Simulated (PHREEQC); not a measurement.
PHREEQC input (ion-association model, phreeqc.dat):

```
SOLUTION 1
  temp 25
  units mmol/kgw
  pH 7 charge
  S(6) 7.7
  Cu(2) 7.7
  Cl 11
  B 0.15
END
```

Output (species under 1e-12 mol/kgw left out):

```
Initial solution 1.

-----------------------------Solution composition------------------------------

	Elements           Molality       Moles

	B                 1.500e-04   1.500e-04
	Cl                1.100e-02   1.100e-02
	Cu(2)             7.700e-03   7.700e-03
	S(6)              7.700e-03   7.700e-03

----------------------------Description of solution----------------------------

                                       pH  =   2.105      Charge balance
                                       pe  =   4.000
    Specific Conductance (µS/cm,  25°C)  = 4710
                        Density (g/cm³)  =   0.99847
                               Volume (L)  =   1.00317
                        Activity of water  =   0.999
                 Ionic strength (mol/kgw)  =   3.172e-02
                       Mass of water (kg)  =   1.000e+00
                 Total alkalinity (eq/kg)  =  -1.100e-02
                       Temperature (°C)  =  25.00
                  Electrical balance (eq)  =   2.533e-16
 Percent error, 100*(Cat-|An|)/(Cat+|An|)  =   0.00
                               Iterations  =   9
                                  Total H  = 1.110239e+02
                                  Total O  = 5.553747e+01

----------------------------Distribution of species----------------------------

                                               Log       Log       Log    mole V
   Species          Molality    Activity  Molality  Activity     Gamma  cm³/mol

   H+              9.008e-03   7.855e-03    -2.045    -2.105    -0.060      0.00
   OH-             1.532e-12   1.288e-12   -11.815   -11.890    -0.075     -3.94
   H2O             5.551e+01   9.994e-01     1.744    -0.000     0.000     18.07
B             1.500e-04
   H3BO3           1.500e-04   1.511e-04    -3.824    -3.821     0.003     39.23
   H2BO3-          1.307e-11   1.107e-11   -10.884   -10.956    -0.072     (0)
Cl            1.100e-02
   Cl-             1.090e-02   9.186e-03    -1.962    -2.037    -0.074     18.21
   CuCl+           9.661e-05   8.155e-05    -4.015    -4.089    -0.074      0.78
   CuCl2           3.994e-07   4.023e-07    -6.399    -6.395     0.003     31.02
   CuCl3-          1.554e-11   1.311e-11   -10.809   -10.882    -0.074     (0)
Cu(2)         7.700e-03
   Cu+2            6.126e-03   3.298e-03    -2.213    -2.482    -0.269    -26.21
   CuSO4           1.477e-03   1.487e-03    -2.831    -2.828     0.003     13.09
   CuCl+           9.661e-05   8.155e-05    -4.015    -4.089    -0.074      0.78
   CuCl2           3.994e-07   4.023e-07    -6.399    -6.395     0.003     31.02
   CuOH+           4.972e-09   4.197e-09    -8.303    -8.377    -0.074     (0)
   CuCl3-          1.554e-11   1.311e-11   -10.809   -10.882    -0.074     (0)
   Cu2(OH)2+2      1.499e-11   7.707e-12   -10.824   -11.113    -0.289     (0)
   Cu(OH)2         1.108e-12   1.116e-12   -11.956   -11.952     0.003     (0)
S(6)          7.700e-03
   SO4-2           4.232e-03   2.209e-03    -2.374    -2.656    -0.282     15.06
   HSO4-           1.992e-03   1.687e-03    -2.701    -2.773    -0.072     40.41
   CuSO4           1.477e-03   1.487e-03    -2.831    -2.828     0.003     13.09

------------------------------Saturation indices-------------------------------

  Phase               SI** log IAP   log K(298 K,   1 atm)

  H2(g)           -12.26    -15.36   -3.10  H2
  H2O(g)           -1.50     -0.00    1.50  H2O
  O2(g)           -58.77    -61.66   -2.89  O2

**For a gas, SI = log10(fugacity). Fugacity = pressure * phi / 1 atm.
  For ideal gases, phi = 1.
```

This is a speciation only: nothing precipitates in the calculation. Rows of some solids may be left out of the saturation table. The pe isn't typed and stays at its default of 4, so the indices of metals, sulfur and redox gases mean little.
